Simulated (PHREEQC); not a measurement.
Part of a PHREEQC output (ion-association model, wateq4f.dat) (species under 1e-09 mol/kgw left out):

```
Initial solution 1.

-----------------------------Solution composition------------------------------

	Elements           Molality       Moles

	Al                2.100e-01   2.100e-01
	Cl                6.300e-01   6.300e-01
	Mn(2)             4.600e-04   4.600e-04
	S(6)              3.060e-03   3.060e-03

----------------------------Description of solution----------------------------

                                       pH  =   2.403      Charge balance
                                       pe  =   4.000
                        Activity of water  =   0.986
                 Ionic strength (mol/kgw)  =   1.252e+00
                       Mass of water (kg)  =   1.000e+00
                 Total alkalinity (eq/kg)  =  -5.200e-03
                       Temperature (°C)  =  25.00
                  Electrical balance (eq)  =   3.082e-13
 Percent error, 100*(Cat-|An|)/(Cat+|An|)  =   0.00
                               Iterations  =  14
                                  Total H  = 1.110180e+02
                                  Total O  = 5.551865e+01

----------------------------Distribution of species----------------------------

                                               Log       Log       Log    mole V
   Species          Molality    Activity  Molality  Activity     Gamma  cm³/mol

   H+              5.365e-03   3.955e-03    -2.270    -2.403    -0.132      0.00
   H2O             5.551e+01   9.856e-01     1.744    -0.006     0.000     18.07
Al            2.100e-01
   Al+3            2.071e-01   1.330e-02    -0.684    -1.876    -1.192     (0)
   AlSO4+          2.742e-03   1.671e-03    -2.562    -2.777    -0.215     (0)
   AlOH+2          1.916e-04   3.292e-05    -3.718    -4.483    -0.765     (0)
   Al(SO4)2-       3.446e-06   2.100e-06    -5.463    -5.678    -0.215     (0)
   AlHSO4+2        1.199e-06   5.861e-07    -5.921    -6.232    -0.311     (0)
   Al(OH)2+        9.987e-08   6.431e-08    -7.001    -7.192    -0.191     (0)
Cl            6.300e-01
   Cl-             6.298e-01   3.702e-01    -0.201    -0.432    -0.231     (0)
   MnCl+           1.417e-04   8.918e-05    -3.849    -4.050    -0.201     (0)
   MnCl2           1.080e-05   1.441e-05    -4.967    -4.841     0.125     (0)
   MnCl3-          2.334e-06   1.469e-06    -5.632    -5.833    -0.201     (0)
Mn(2)         4.600e-04
   Mn+2            3.048e-04   5.914e-05    -3.516    -4.228    -0.712     (0)
   MnCl+           1.417e-04   8.918e-05    -3.849    -4.050    -0.201     (0)
   MnCl2           1.080e-05   1.441e-05    -4.967    -4.841     0.125     (0)
   MnCl3-          2.334e-06   1.469e-06    -5.632    -5.833    -0.201     (0)
   MnSO4           3.132e-07   4.179e-07    -6.504    -6.379     0.125     (0)
S(6)          3.060e-03
   AlSO4+          2.742e-03   1.671e-03    -2.562    -2.777    -0.215     (0)
   SO4-2           2.843e-04   3.974e-05    -3.546    -4.401    -0.855     (0)
   HSO4-           2.507e-05   1.528e-05    -4.601    -4.816    -0.215     (0)
   Al(SO4)2-       3.446e-06   2.100e-06    -5.463    -5.678    -0.215     (0)
   AlHSO4+2        1.199e-06   5.861e-07    -5.921    -6.232    -0.311     (0)
   MnSO4           3.132e-07   4.179e-07    -6.504    -6.379     0.125     (0)

------------------------------Saturation indices-------------------------------

  Phase               SI** log IAP   log K(298 K,   1 atm)

  Al(OH)3(a)       -5.49      5.31   10.80  Al(OH)3
  Basaluminite    -10.64     12.06   22.70  Al4(OH)10SO4
  Birnessite      -30.23     13.37   43.60  MnO2
  Boehmite         -3.26      5.32    8.58  AlOOH
  Diaspore         -1.56      5.32    6.88  AlOOH
  Gibbsite         -2.80      5.31    8.11  Al(OH)3
  H2(g)           -12.81    -15.96   -3.15  H2
  H2O(g)           -1.52     -0.01    1.51  H2O
  Hausmannite     -46.52     14.51   61.03  Mn3O4
  Jurbanite        -0.65     -3.88   -3.23  AlOHSO4
  Manganite       -18.37      6.97   25.34  MnOOH
  MnCl2:4H2O       -7.83     -5.12    2.71  MnCl2:4H2O
  MnSO4           -11.30     -8.63    2.67  MnSO4
  Nsutite         -29.19     13.37   42.56  MnO2
  O2(g)           -57.59    -60.48   -2.89  O2
  Pyrochroite     -14.63      0.57   15.20  Mn(OH)2
  Pyrolusite      -28.01     13.37   41.38  MnO2

**For a gas, SI = log10(fugacity). Fugacity = pressure * phi / 1 atm.
  For ideal gases, phi = 1.
```

Q: What share of the Al does its main species hold, and what mean charge does dissolved Al carry?

A: Al+3 holds 99 % of the Al; over all its species the charge per Al is 2.97.

Precipitation was switched off in this run. The ionic strength is past about 0.7 mol/kgw, beyond the range of this activity model, so the values are rough. Complexes and solids missing from the database can't appear. Rows of some solids may be left out of the saturation table. The pe isn't typed and stays at its default of 4, so the indices of metals, sulfur and redox gases mean little.
